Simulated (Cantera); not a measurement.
Cantera run:

```python
import numpy as np
import cantera as ct

gas_names = """
    C CH CH2 CH3 CH2OH CH3O CH4 CH3OH CN CO CO2 COOH C2 C2H CHCO,ketyl C2H2,acetylene C2H2,vinylidene
    CH2CO,ketene C2H3,vinyl CH3CN CH3CO,acetyl C2H4 C2H4O,ethylen CH3CHO,ethanal CH3COOH (HCOOH)2 C2H5
    C2H6 CH3OCH3 C2H5OH CCN CNC C2N2 C2O C3 C3H3,propargyl C3H4,allene C3H4,propyne C3H4,cyclo-
    C3H5,allyl C3H6,propylene C3H6,cyclo- C3H6O C3H7,n-propyl C3H7,i-propyl C3H8 C3H8O,1propanol
    C3H8O,2propanol C3O2 C4 C4H2 C4H4,1,3-cyclo- C4H6,butadiene C4H6,2-butyne C4H6,cyclo- C4H8,1-butene
    C4H8,cis2-buten C4H8,tr2-butene C4H8,isobutene C4H8,cyclo- (CH3COOH)2 C4H9,n-butyl C4H9,i-butyl
    C4H9,s-butyl C4H9,t-butyl C4H10,isobutane C4H10,n-butane C4N2 C5 C5H6,1,3cyclo- C5H8,cyclo-
    C5H10,1-pentene C5H10,cyclo- C5H11,pentyl C5H11,t-pentyl C5H12,n-pentane C5H12,i-pentane
    CH3C(CH3)2CH3 C6H2 C6H5,phenyl C6H5O,phenoxy C6H6 C6H5OH,phenol C6H10,cyclo- C6H12,1-hexene
    C6H12,cyclo- C6H13,n-hexyl C7H7,benzyl C7H8 C7H8O,cresol C7H14,1-heptene C7H15,n-heptyl
    C7H16,n-heptane C8H8,styrene C8H10,ethylbenz C8H16,1-octene C8H17,n-octyl C8H18,isooctane
    C8H18,n-octane C9H19,n-nonyl C10H8,naphthale C10H21,n-decyl C12H9,o-bipheny C12H10,bipheny H HCN HCO
    HCCN HNC HNCO HNO HNO2 HNO3 HO2 H2 HCHO,formaldehy HCOOH H2O H2O2 N NCO NH NH2 NH3 NH2OH NO NO2 NO3
    N2 N2H2 N2H4 N2O O OH O2 O3 Si SiC SiC2 SiC4H12 SiH SiH2 SiH3 SiH4 SiN SiO SiO2 Si2 Si2C Si2N Si3
""".split()
cond_names = """
    C(gr) C6H6(L) C7H8(L) C8H18(L),n-octa H2O(s) H2O(L) Si(cr) Si(L) SiC(b) SiO2(Lqz) SiO2(hqz) SiO2(L)
    Si2N2O(s) Si3N4(a)
""".split()


def load(file, names, dense=False):
    # The tables refer to 1 bar. Condensed volumes are neglected.
    table = {s.name: s for s in ct.Species.list_from_file(file)}
    out = []
    for n in names:
        d = dict(table[n].input_data)
        d["thermo"] = dict(d["thermo"], **{"reference-pressure": 1e5})
        if dense:
            d["equation-of-state"] = {"model": "constant-volume", "density": "1e6 g/cm^3"}
        out.append(ct.Species.from_dict(d))
    return out


gas = ct.Solution(thermo="ideal-gas", species=load("nasa_gas.yaml", gas_names))
cond = {s.name: ct.Solution(thermo="fixed-stoichiometry", species=[s], name=s.name)
        for s in load("nasa_condensed.yaml", cond_names, dense=True)}
atoms = {
    'HMDSO': {'Si': 2, 'C': 6, 'H': 18, 'O': 1},
    'O2': {'O': 2},
    'N2': {'N': 2},
}
top_T = {'C(gr)': 4500, 'SiC(b)': 3050, 'Si2N2O(s)': 2100, 'Si3N4(a)': 2400}  # K; cautious upper limits of use, not melting points


def equilibrate(T, P, feed):
    n = {}
    for name, mol in feed.items():
        for a, k in atoms[name].items():
            n[a] = n.get(a, 0.0) + k * mol
    gas.TPX = T, P, n
    mass = sum(n.values()) * gas.mean_molecular_weight
    gas.equilibrate("TP")
    valid = [c for c in cond.values() if c.min_temp <= T <= top_T.get(c.name, c.max_temp)]
    mix = ct.Mixture([(gas, mass / gas.mean_molecular_weight)] + [(c, 0.0) for c in valid])
    mix.T, mix.P = T, P
    mix.equilibrate("TP", solver="vcs", rtol=1e-11, max_steps=5000)
    return mix


results = []
P = 16  # Pa
for T in [1423, 1498, 1573, 1648, 1723, 1798, 1873, 1948, 2023, 2098]:
    for m in [0.79, 1.2, 1.8, 2.7, 4, 6, 9]:
        feed = {'HMDSO': 1, 'O2': m, 'N2': 84}  # mol
        mix = equilibrate(T, P, feed)
        results.append((T, P, feed, dict(zip(mix.species_names, mix.species_moles))))

for T, P, feed, n in results:
    print(f"{T:7g} {feed['O2']:10.4g}  " + (" + ".join(c for c in cond_names if n.get(c, 0) > 1e-12) or "gas only"))
```

Output:

```
   1423       0.79  C(gr) + SiC(b)
   1423        1.2  C(gr) + SiC(b)
   1423        1.8  SiC(b) + Si2N2O(s)
   1423        2.7  SiC(b) + Si2N2O(s)
   1423          4  SiO2(hqz)
   1423          6  SiO2(hqz)
   1423          9  SiO2(hqz)
   1498       0.79  C(gr) + SiC(b)
   1498        1.2  C(gr) + SiC(b)
   1498        1.8  SiC(b)
   1498        2.7  SiC(b)
   1498          4  SiO2(hqz)
   1498          6  SiO2(hqz)
   1498          9  SiO2(hqz)
   1573       0.79  C(gr) + SiC(b)
   1573        1.2  C(gr) + SiC(b)
   1573        1.8  SiC(b)
   1573        2.7  SiC(b)
   1573          4  SiO2(hqz)
   1573          6  SiO2(hqz)
   1573          9  SiO2(hqz)
   1648       0.79  C(gr) + SiC(b)
   1648        1.2  C(gr) + SiC(b)
   1648        1.8  SiC(b)
   1648        2.7  SiC(b)
   1648          4  SiO2(hqz)
   1648          6  SiO2(hqz)
   1648          9  SiO2(hqz)
   1723       0.79  C(gr) + SiC(b)
   1723        1.2  C(gr) + SiC(b)
   1723        1.8  SiC(b)
   1723        2.7  SiC(b)
   1723          4  gas only
   1723          6  SiO2(L)
   1723          9  SiO2(L)
   1798       0.79  C(gr) + SiC(b)
   1798        1.2  C(gr) + SiC(b)
   1798        1.8  SiC(b)
   1798        2.7  SiC(b)
   1798          4  gas only
   1798          6  SiO2(L)
   1798          9  SiO2(L)
   1873       0.79  C(gr) + SiC(b)
   1873        1.2  C(gr) + SiC(b)
   1873        1.8  SiC(b)
   1873        2.7  SiC(b)
   1873          4  gas only
   1873          6  gas only
   1873          9  SiO2(L)
   1948       0.79  C(gr) + SiC(b)
   1948        1.2  C(gr) + SiC(b)
   1948        1.8  SiC(b)
   1948        2.7  gas only
   1948          4  gas only
   1948          6  gas only
   1948          9  gas only
   2023       0.79  C(gr)
   2023        1.2  C(gr)
   2023        1.8  C(gr)
   2023        2.7  gas only
   2023          4  gas only
   2023          6  gas only
   2023          9  gas only
   2098       0.79  C(gr)
   2098        1.2  C(gr)
   2098        1.8  C(gr)
   2098        2.7  gas only
   2098          4  gas only
   2098          6  gas only
   2098          9  gas only
```

Equilibrium computed with Cantera from the NASA thermochemical tables; the gas is ideal and each condensed phase is pure. The feed counts by its element totals alone. N2 is the only nitrogen source here; it is nearly inert below about 1500 K, so the nitride shown seldom forms there in practice. Mutual solubility and eutectic melting of coexisting phases are not modelled. The tables hold silica as quartz up to 1696 K and as liquid above; real silica turns to tridymite and cristobalite and melts near 1996 K.
